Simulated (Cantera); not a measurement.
A perfectly stirred reactor is fed with 2.91 % C₂H₄, 16.2 % O₂, 80.9 % N₂, at 2.30 bar; it is adiabatic with a 323 K inlet, and is followed from long to short residence time, starting on the burning branch (τ in s: 0.17, 0.06, 0.022, 0.0079, 0.0028, 0.001, 0.00037, 0.00013, 4.8e-05, 1.7e-05).

Detailed kinetics in Cantera: GRI-Mech 3.0 (53 species, 325 reactions). GRI-Mech 3.0 was tuned for natural gas; its chemistry of ethylene as a main component is partial and can be far from experiment.

x: mole fraction; the columns are a selection and need not sum to one.

| τ (s) | T (K) | x C₂H₄ | x O₂ | x C₂H₆ | x CH₂O | x C₂H₂ |
|---|---|---|---|---|---|---|
| 0.17 | 1462 | 9.91e-6 | 0.0746 | 8.50e-11 | … | 1.73e-6 |
| 0.060 | 1459 | 1.82e-5 | 0.0748 | 3.31e-10 | … | 2.31e-6 |
| 0.022 | 1453 | 3.25e-5 | 0.0751 | 1.14e-9 | … | 2.94e-6 |
| 0.0079 | 1441 | 5.90e-5 | 0.0757 | 4.05e-9 | … | 3.73e-6 |
| 0.0028 | 1414 | 0.000116 | 0.0772 | 1.76e-8 | … | 4.99e-6 |
| 0.0010 | 1327 | 0.000408 | 0.0828 | 3.41e-7 | … | 1.04e-5 |
| 0.00037 | 323 | 0.0291 | 0.162 | <1e-12 | <1e-12 | <1e-12 |
| 0.00013 | 323 | 0.0291 | 0.162 | <1e-12 | <1e-12 | <1e-12 |
| 4.8e-5 | 323 | 0.0291 | 0.162 | <1e-12 | <1e-12 | <1e-12 |
| 1.7e-5 | 323 | 0.0291 | 0.162 | <1e-12 | <1e-12 | <1e-12 |

Question: What belongs in the gaps?

Answer: 
- 0.17, x CH₂O: 6.03e-7
- 0.060, x CH₂O: 1.25e-6
- 0.022, x CH₂O: 2.58e-6
- 0.0079, x CH₂O: 5.51e-6
- 0.0028, x CH₂O: 1.26e-5
- 0.0010, x CH₂O: 4.65e-5
